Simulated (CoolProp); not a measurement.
A single-stage vapour-compression cycle with R1123: evaporating at 216.15 K (dew point), condensing at 283.15 K (bubble point), superheat 5 K, subcooling 8 K, compressor efficiency 0.75, no pressure losses. Each further row changes one setting.

The numbers come from the reference Helmholtz-energy equation of state, Akasaka 2020 in CoolProp.

```
case                              cooling COP  pressure ratio  discharge temperature (K)  refrigerating effect (kJ/kg)  volumetric capacity (kJ/m³)
--------------------------------  -----------  --------------  -------------------------  ----------------------------  ---------------------------
as stated                                1.81            11.5                      334.4                           145                          845
evaporating temperature 221.15 K            ?               ?                          ?                             ?                         1080
condensing temperature 278.15 K             ?            9.98                          ?                           152                          888
subcooling 13 K                             ?            11.5                      334.4                           152                          888
superheat 15 K                           1.81            11.5                      345.7                           152                            ?
compressor efficiency 0.65               1.57            11.5                      346.6                           145                          845
```

**Question.** Some entries are withheld; supply them.

**Answer.** 
- evaporating temperature 221.15 K, cooling COP: 2.05
- evaporating temperature 221.15 K, pressure ratio: 9.02
- evaporating temperature 221.15 K, discharge temperature (K): 329.1
- evaporating temperature 221.15 K, refrigerating effect (kJ/kg): 148
- condensing temperature 278.15 K, cooling COP: 2.03
- condensing temperature 278.15 K, discharge temperature (K): 327.4
- subcooling 13 K, cooling COP: 1.90
- superheat 15 K, volumetric capacity (kJ/m³): 844
